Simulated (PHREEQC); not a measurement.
Part of a PHREEQC output (ion-association model, wateq4f.dat) (species under 1e-09 mol/kgw left out):

```
Initial solution 1.

-----------------------------Solution composition------------------------------

	Elements           Molality       Moles

	F                 2.200e-04   2.200e-04
	P                 2.800e-03   2.800e-03
	S(6)              3.000e-02   3.000e-02
	Zn                3.000e-02   3.000e-02

----------------------------Description of solution----------------------------

                                       pH  =   2.871      Charge balance
                                       pe  =   4.000
                        Activity of water  =   0.999
                 Ionic strength (mol/kgw)  =   7.094e-02
                       Mass of water (kg)  =   1.000e+00
                 Total alkalinity (eq/kg)  =  -3.020e-03
                       Temperature (°C)  =  20.00
                  Electrical balance (eq)  =   1.006e-14
 Percent error, 100*(Cat-|An|)/(Cat+|An|)  =   0.00
                               Iterations  =   8
                                  Total H  = 1.110211e+02
                                  Total O  = 5.563742e+01

----------------------------Distribution of species----------------------------

                                               Log       Log       Log    mole V
   Species          Molality    Activity  Molality  Activity     Gamma  cm³/mol

   H+              1.600e-03   1.345e-03    -2.796    -2.871    -0.075      0.00
   H2O             5.551e+01   9.991e-01     1.744    -0.000     0.000     18.05
F             2.200e-04
   HF              1.242e-04   1.263e-04    -3.906    -3.899     0.007     (0)
   F-              8.680e-05   6.845e-05    -4.061    -4.165    -0.103     (0)
   ZnF+            8.794e-06   7.057e-06    -5.056    -5.151    -0.096     (0)
   H2F2            4.885e-08   4.965e-08    -7.311    -7.304     0.007     (0)
   HF2-            4.033e-08   3.180e-08    -7.394    -7.498    -0.103     (0)
P             2.800e-03
   H2PO4-          2.438e-03   1.974e-03    -2.613    -2.705    -0.092     (0)
   H3PO4           3.620e-04   3.679e-04    -3.441    -3.434     0.007     (0)
   HPO4-2          2.102e-07   8.860e-08    -6.677    -7.053    -0.375     (0)
S(6)          3.000e-02
   SO4-2           1.519e-02   6.363e-03    -1.818    -2.196    -0.378     (0)
   ZnSO4           1.098e-02   1.116e-02    -1.959    -1.952     0.007     (0)
   Zn(SO4)2-2      1.448e-03   6.002e-04    -2.839    -3.222    -0.382     (0)
   HSO4-           9.341e-04   7.476e-04    -3.030    -3.126    -0.097     (0)
Zn            3.000e-02
   Zn+2            1.756e-02   7.780e-03    -1.755    -2.109    -0.354     (0)
   ZnSO4           1.098e-02   1.116e-02    -1.959    -1.952     0.007     (0)
   Zn(SO4)2-2      1.448e-03   6.002e-04    -2.839    -3.222    -0.382     (0)
   ZnF+            8.794e-06   7.057e-06    -5.056    -5.151    -0.096     (0)
   ZnOH+           5.371e-09   4.310e-09    -8.270    -8.366    -0.096     (0)

------------------------------Saturation indices-------------------------------

  Phase               SI** log IAP   log K(293 K,   1 atm)

  Bianchite        -2.54     -4.31   -1.76  ZnSO4:6H2O
  Goslarite        -2.31     -4.31   -2.00  ZnSO4:7H2O
  H2(g)           -13.74    -16.87   -3.13  H2
  H2O(g)           -1.64     -0.00    1.64  H2O
  O2(g)           -57.43    -60.28   -2.85  O2
  Zincite(c)       -7.78      3.63   11.41  ZnO
  Zincosite        -7.56     -4.31    3.25  ZnSO4
  Zn(OH)2-a        -8.82      3.63   12.45  Zn(OH)2
  Zn(OH)2-b        -8.12      3.63   11.75  Zn(OH)2
  Zn(OH)2-c        -8.57      3.63   12.20  Zn(OH)2
  Zn(OH)2-e        -7.87      3.63   11.50  Zn(OH)2
  Zn(OH)2-g        -8.08      3.63   11.71  Zn(OH)2
  Zn2(OH)2SO4      -8.17     -0.67    7.50  Zn2(OH)2SO4
  Zn3(PO4)2:4w     -7.43    -39.47  -32.04  Zn3(PO4)2:4H2O
  Zn3O(SO4)2      -24.77     -4.98   19.80  ZnO:2ZnSO4
  Zn4(OH)6SO4     -21.81      6.59   28.40  Zn4(OH)6SO4
  ZnF2             -9.08    -10.44   -1.36  ZnF2
  ZnMetal         -36.33    -10.11   26.22  Zn
  ZnO(a)           -7.68      3.63   11.31  ZnO
  ZnSO4:H2O        -3.87     -4.31   -0.44  ZnSO4:H2O

**For a gas, SI = log10(fugacity). Fugacity = pressure * phi / 1 atm.
  For ideal gases, phi = 1.
```

Question: What share of the Zn does its main species hold, and what mean charge does dissolved Zn carry?

Answer: Zn+2 holds 59 % of the Zn; over all its species the charge per Zn is 1.07.

No solid was allowed to form. H3PO4, which wateq4f.dat lacks, is added to it with the constant of phreeqc.dat. The database has no phosphate complexes of Zn. Rows of some solids may be left out of the saturation table. The pe isn't typed and stays at its default of 4, so the indices of metals, sulfur and redox gases mean little.
